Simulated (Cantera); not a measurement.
An adiabatic, constant-pressure homogeneous reactor starts with C₂H₄ : O₂ : N₂ = 1 : 1.2 : 4.51 (molar parts), equivalence ratio 2.5, at 1750 K and 820000 Pa. Integrator tolerance rtol = 1e-08.

Computed with Cantera and GRI-Mech 3.0 (53 species, 325 reactions). GRI-Mech 3.0 was tuned for natural gas; its chemistry of ethylene as a main component is partial and can be far from experiment.

Q: What does this change do: 0.13 parts H2 added?

A: 
| quantity | before | after |
|---|---|---|
| time of steepest temperature rise | 1.54 µs | 1.40 µs |
| temperature at 1.00 s | 2833 K | 2819 K |
| equilibrium temperature | 2833 K | 2819 K |
| x(C₂H₄) at 1.00 s | <1e-12 (gas-phase equilibrium <1e-12) | <1e-12 (gas-phase equilibrium <1e-12) |
| x(O₂) at 1.00 s | 3.27e-6 (gas-phase equilibrium 3.27e-6) | 2.58e-6 (gas-phase equilibrium 2.58e-6) |
| x(H₂O₂) at 1.00 s | 2.68e-9 (gas-phase equilibrium 2.68e-9) | 2.31e-9 (gas-phase equilibrium 2.31e-9) |
| x(C₂H₆) at 1.00 s | <1e-12 (gas-phase equilibrium <1e-12) | <1e-12 (gas-phase equilibrium <1e-12) |
| x(HO₂) at 1.00 s | 8.03e-9 (gas-phase equilibrium 8.03e-9) | 6.52e-9 (gas-phase equilibrium 6.52e-9) |

Q: What does this change do: pressure from 820000 Pa to 101000 Pa?

A: 
| quantity | before | after |
|---|---|---|
| time of steepest temperature rise | 1.54 µs | 13.3 µs |
| temperature at 1.00 s | 2833 K | 2739 K |
| equilibrium temperature | 2833 K | 2739 K |
| x(C₂H₄) at 1.00 s | <1e-12 (gas-phase equilibrium <1e-12) | <1e-12 (gas-phase equilibrium <1e-12) |
| x(O₂) at 1.00 s | 3.27e-6 (gas-phase equilibrium 3.27e-6) | 1.28e-5 (gas-phase equilibrium 1.28e-5) |
| x(H₂O₂) at 1.00 s | 2.68e-9 (gas-phase equilibrium 2.68e-9) | 1.52e-9 (gas-phase equilibrium 1.52e-9) |
| x(C₂H₆) at 1.00 s | <1e-12 (gas-phase equilibrium <1e-12) | <1e-12 (gas-phase equilibrium <1e-12) |
| x(HO₂) at 1.00 s | 8.03e-9 (gas-phase equilibrium 8.03e-9) | 1.07e-8 (gas-phase equilibrium 1.07e-8) |
